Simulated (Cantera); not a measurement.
Reactions in the system Fe-O-S

Source: NASA polynomial tables (part measured, part estimated), evaluated in Cantera. Values are per mole of reaction as written; species without (g) are pure solids or liquids, kept so even where they would boil at 1 bar.

3 SO3(g) + Fe2O3 → Fe2(SO4)3

```csv
T (K),ΔH° (kJ),ΔS° (J/K),ΔG° (kJ),log10 K
350,-570.0,-548.7,-378.0,56.41
400,-569.4,-547.0,-350.6,45.78
450,-568.6,-545.3,-323.3,37.52
500,-567.7,-543.4,-296.0,30.93
550,-566.8,-541.6,-268.9,25.54
600,-565.7,-539.8,-241.9,21.06
650,-564.7,-538.2,-214.9,17.27
700,-563.8,-536.8,-188.1,14.03
750,-563.0,-535.7,-161.2,11.23
```

6 FeSO4 → 6 SO2(g) + O3(g) + 3 Fe2O3

```tsv
T (K)	ΔH° (kJ)	ΔS° (J/K)	ΔG° (kJ)	log10 K
350	1457.2	1262.0	1015.5	-151.55
400	1455.8	1258.2	952.5	-124.38
450	1453.8	1253.6	889.7	-103.27
500	1451.4	1248.4	827.1	-86.41
550	1448.6	1243.1	764.9	-72.64
600	1445.6	1238.0	702.8	-61.19
650	1442.7	1233.2	641.1	-51.51
700	1439.9	1229.1	579.5	-43.24
750	1437.3	1225.6	518.1	-36.09
```
